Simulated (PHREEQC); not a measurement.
A made-up water analysis in mg/kgw, 25 °C, pH 3.36, pe 8.7:

```csv
constituent,mg/kgw
Na,80.7
K,1.81
Ca,80.8
Mg,102
Cl,71
S(6) as SO4,749
Sr,43
Cu(2),0.287
Al,0.847
Mn(2),2.25
N(5) as NO3,2.04
```

Valence states are taken as typed.

Computed with PHREEQC (ion-association model, wateq4f.dat).

```json
{
  "ionic_strength": "0.0242 mol/kgw",
  "total_alkalinity": "-0.651 meq/kg",
  "charge_balance_error": "0.6 %"
}
```

```
species  molality  activity   log γ
-------  --------  --------  ------
SO4-2     0.00565   0.00315  -0.254
Na+       0.00346   0.00298  -0.064
Mg+2      0.00295   0.00169  -0.243
Cl-       0.00200   0.00172  -0.067
Ca+2      0.00149  0.000840  -0.249
MgSO4     0.00124   0.00125   0.002
CaSO4    0.000526  0.000528   0.002
H+       0.000495  0.000436  -0.054
Sr+2     0.000365  0.000206  -0.247
HSO4-    0.000155  0.000134  -0.064
SrSO4    0.000126  0.000127   0.002
```

Precipitation was switched off in this run. Saturation is exceeded, for instance for Celestite; the values hold only as long as no solid forms.
